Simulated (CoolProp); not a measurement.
Model: reference Helmholtz-energy equation of state, Akasaka 2012, in CoolProp.

### Question
For CF3OCH3 (HFE-143m), give the phase and the cp (kJ/(kg K)), speed of sound (m/s) at 146.85 °C and 0.0228 MPa; 146.85 °C and 0.072 MPa; 146.85 °C and 0.228 MPa.

### Answer
- 146.85 °C and 0.0228 MPa: gas; cp 1.12, speed of sound 194
- 146.85 °C and 0.072 MPa: gas; cp 1.12, speed of sound 193
- 146.85 °C and 0.228 MPa: gas; cp 1.13, speed of sound 192
